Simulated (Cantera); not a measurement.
Input: 1 mol Ti(OiPr)4, 0.065 mol C3H8, 22 mol N2, equilibrated at 1177 °C and 3.00 mbar.

Method: chemical equilibrium by Gibbs-energy minimisation in Cantera with the NASA 1993 tables (ideal gas, pure condensed phases). Candidate condensed phases: C, C6H6, C7H8, C8H18, H2O, Ti, TiC, TiN, TiO, TiO2, Ti2O3, Ti3O5, Ti4O7; 139 gas species. The feed counts by its element totals alone. TiC: taken at fixed stoichiometry. Kinetics and transport are ignored.

Question: What is the equilibrium state?

Answer: 
```json
{
  "x(N2)": "0.546",
  "x(H2)": "0.354",
  "x(CO)": "0.0993",
  "x(HCN)": "0.000323",
  "x(H)": "0.000103",
  "x(HNC)": "4.61e-6",
  "x(C2H2 (acetylene))": "1.73e-6",
  "x(CH4)": "1.24e-6",
  "n(C(graphite))": "7.18 mol",
  "n(TiC(s))": "1.00 mol",
  "gas_amount": "40.26 mol",
  "log10 activity of Ti(β) (absent)": "-6.00",
  "log10 activity of Ti2O3(s) (absent)": "-7.91",
  "log10 activity of Ti3O5(s) (absent)": "-13.12"
}
```
